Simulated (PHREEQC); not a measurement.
NaOH is added in steps, without added water, to 1 kg of water holding 0.0086 mol/kgw HF and 0.00013 mol/kgw (NH4)2SiF6, at 10 °C. Oxygen alone is held at its pressure in air (log pO2 = -0.68). CO2 from the air is kept out. Only these solids could form: SiO2(a).

Base run: PHREEQC, ion-association model, wateq4f.dat. Each further column changes one thing. The table gives pH.

```tsv
NaOH added (mol)	base	0.00043 mol/kgw LiOH added	(NH4)2SiF6 replaced by AgF at the same molality	(NH4)2SiF6 replaced by (CH3)4NF at the same molality	no solid may form
0	2.64	2.69	2.65	2.65	2.64
0.00195	2.86	2.92	2.87	2.87	2.86
0.0039	3.12	3.19	3.13	3.13	3.12
0.00585	3.46	3.55	3.46	3.46	3.46
0.00715	3.79	3.96	3.80	3.80	3.79
0.0091	5.74	10.48	11.09	11.19	5.74
0.01105	11.68	11.78	11.85	11.88	11.68
0.013	12.03	12.08	12.11	12.13	12.03
```

Away from 25 °C the constants follow the database's enthalpies or fits; those with neither stay at their 25 °C values. SiF6-2 is the database's only silicon fluoride. (CH3)4N+ isn't in the database: it is added as a free cation with an ion size of 4 Å. Solids allowed in the column '(NH4)2SiF6 replaced by AgF at the same molality': Ag2O.
